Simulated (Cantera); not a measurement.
Input (Python, Cantera) and output of one run.

```python
import numpy as np
import cantera as ct

gas_names = """
    C CCL CCLF3 CCL2 CCL2F2 CCL3 CCL3F CCL4 CF CF2 CF3 CF4 C2 C2CL2 C2CL4 C2CL6 C2F2 C2F4 C3 C4 C5 CL
    CLF CLF3 CL2 F F2
""".split()
cond_names = """
    C(gr)
""".split()


def load(file, names, dense=False):
    # The tables refer to 1 bar. Condensed volumes are neglected.
    table = {s.name: s for s in ct.Species.list_from_file(file)}
    out = []
    for n in names:
        d = dict(table[n].input_data)
        d["thermo"] = dict(d["thermo"], **{"reference-pressure": 1e5})
        if dense:
            d["equation-of-state"] = {"model": "constant-volume", "density": "1e6 g/cm^3"}
        out.append(ct.Species.from_dict(d))
    return out


gas = ct.Solution(thermo="ideal-gas", species=load("nasa_gas.yaml", gas_names))
cond = {s.name: ct.Solution(thermo="fixed-stoichiometry", species=[s], name=s.name)
        for s in load("nasa_condensed.yaml", cond_names, dense=True)}
atoms = {
    'CCl4': {'C': 1, 'CL': 4},
    'F2': {'F': 2},
}
top_T = {'C(gr)': 4500}  # K; cautious upper limits of use, not melting points


def equilibrate(T, P, feed):
    n = {}
    for name, mol in feed.items():
        for a, k in atoms[name].items():
            n[a] = n.get(a, 0.0) + k * mol
    gas.TPX = T, P, n
    mass = sum(n.values()) * gas.mean_molecular_weight
    gas.equilibrate("TP")
    valid = [c for c in cond.values() if c.min_temp <= T <= top_T.get(c.name, c.max_temp)]
    mix = ct.Mixture([(gas, mass / gas.mean_molecular_weight)] + [(c, 0.0) for c in valid])
    mix.T, mix.P = T, P
    mix.equilibrate("TP", solver="vcs", rtol=1e-11, max_steps=5000)
    return mix


results = []
feed = {'CCl4': 1, 'F2': 0.1}  # mol
P = 1000  # Pa
for T in [2125, 2175, 2225, 2275, 2325, 2375, 2425, 2475, 2525]:
    mix = equilibrate(T, P, feed)
    results.append((T, P, feed, dict(zip(mix.species_names, mix.species_moles))))
    x = sorted(zip(gas.X, gas.species_names), reverse=True)
    print(f"T = {T:g} K  P = {P:g} Pa  gas = {mix.phase_moles(0):.4g} mol")
    print("   x: " + "  ".join(f"{s} {v:.3e}" for v, s in x if v > 1e-05))
    print("   condensed (mol): " + ("  ".join(f"{mix.phase(i).name} {mix.phase_moles(i):.4g}"
          for i in range(1, mix.n_phases) if mix.phase_moles(i) > 1e-12) or "none"))
```

It prints:

```
T = 2125 K  P = 1000 Pa  gas = 4.109 mol
   x: CL 9.595e-01  F 2.094e-02  CF2 1.075e-02  CL2 6.872e-03  CF4 1.329e-03  CLF 2.665e-04  CF 1.734e-04  CF3 1.414e-04  CCLF3 2.305e-05
   condensed (mol): C(gr) 0.9489
T = 2175 K  P = 1000 Pa  gas = 4.13 mol
   x: CL 9.585e-01  F 2.547e-02  CF2 9.952e-03  CL2 4.922e-03  CF4 5.586e-04  CF 2.607e-04  CLF 2.300e-04  CF3 9.880e-05  CCLF3 1.013e-05
   condensed (mol): C(gr) 0.955
T = 2225 K  P = 1000 Pa  gas = 4.146 mol
   x: CL 9.575e-01  F 2.954e-02  CF2 8.551e-03  CL2 3.578e-03  CF 3.701e-04  CF4 2.089e-04  CLF 1.922e-04  CF3 6.240e-05
   condensed (mol): C(gr) 0.9618
T = 2275 K  P = 1000 Pa  gas = 4.158 mol
   x: CL 9.565e-01  F 3.307e-02  CF2 6.979e-03  CL2 2.636e-03  CF 5.023e-04  CLF 1.572e-04  CF4 7.268e-05  CF3 3.688e-05
   condensed (mol): C(gr) 0.9683
T = 2325 K  P = 1000 Pa  gas = 4.168 mol
   x: CL 9.556e-01  F 3.605e-02  CF2 5.496e-03  CL2 1.968e-03  CF 6.579e-04  CLF 1.269e-04  CF4 2.423e-05  CF3 2.086e-05
   condensed (mol): C(gr) 0.974
T = 2375 K  P = 1000 Pa  gas = 4.176 mol
   x: CL 9.549e-01  F 3.846e-02  CF2 4.217e-03  CL2 1.488e-03  CF 8.366e-04  CLF 1.015e-04  CF3 1.146e-05
   condensed (mol): C(gr) 0.9786
T = 2425 K  P = 1000 Pa  gas = 4.182 mol
   x: CL 9.542e-01  F 4.033e-02  CF2 3.175e-03  CL2 1.137e-03  CF 1.038e-03  CLF 8.077e-05  C3 1.491e-05
   condensed (mol): C(gr) 0.9821
T = 2475 K  P = 1000 Pa  gas = 4.186 mol
   x: CL 9.537e-01  F 4.171e-02  CF2 2.361e-03  CF 1.260e-03  CL2 8.793e-04  CLF 6.409e-05  C3 3.355e-05  C 1.176e-05
   condensed (mol): C(gr) 0.9843
T = 2525 K  P = 1000 Pa  gas = 4.19 mol
   x: CL 9.532e-01  F 4.269e-02  CF2 1.742e-03  CF 1.504e-03  CL2 6.866e-04  C3 7.305e-05  CLF 5.083e-05  C 2.339e-05
   condensed (mol): C(gr) 0.9852
```

These are equilibrium values from Cantera (NASA tables, ideal gas, pure condensed phases), not measurements of a reactor. Gases not in the tables: C2F6 and larger saturated fluorocarbons.
